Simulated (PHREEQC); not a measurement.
Dissolve 6.3 mmol/kgw Cu(NO3)2, 14 mmol/kgw Na2SO4 and 0.47 mmol/kgw HF at 20 °C. Closed to the air; pH follows from the charge balance.

Model: ion-association model, wateq4f.dat, run in PHREEQC.

**Question.** Give the saturation index SI = log(IAP/K) of Mirabilite (Na2SO4:10H2O), Tenorite (CuO), Cu(OH)2 (Cu(OH)2), Chalcanthite (CuSO4:5H2O), before anything precipitates. Which could form?

**Answer.** Mirabilite -4.24; Tenorite -3.19; Cu(OH)2 -4.21; Chalcanthite -2.32. All of them are undersaturated. (pH 3.65.)
